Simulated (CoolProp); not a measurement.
CHF3 (R23) at 298.15 K and 3.09 MPa flows at 13 m/s in a round tube of 12.7 mm bore and 15 µm roughness, fully developed (64/Re and Nu = 3.66 if laminar; Colebrook and Gnielinski if turbulent). Each further row changes one setting.

Model: reference Helmholtz-energy equation of state, Penoncello 2003, in CoolProp.

| case | Reynolds number | Darcy friction factor | pressure drop (Pa/m) | heat-transfer coefficient (W/(m² K)) | mass flow (kg/h) |
|---|---|---|---|---|---|
| as stated | 1250000 | 0.0207 | … | … | 728 |
| velocity 26 m/s | 2490000 | … | … | … | … |
| diameter 25.4 mm | 2490000 | 0.0175 | 7160 | 4340 | … |

Problem. Some entries are withheld; supply them.

Solution. 
- as stated, pressure drop (Pa/m): 16900
- as stated, heat-transfer coefficient (W/(m² K)): 5100
- velocity 26 m/s, Darcy friction factor: 0.0206
- velocity 26 m/s, pressure drop (Pa/m): 67200
- velocity 26 m/s, heat-transfer coefficient (W/(m² K)): 10200
- velocity 26 m/s, mass flow (kg/h): 1460
- diameter 25.4 mm, mass flow (kg/h): 2910

Viscosity comes from a separate model (Shan 2000). Thermal conductivity comes from a separate model (Shan 2000).
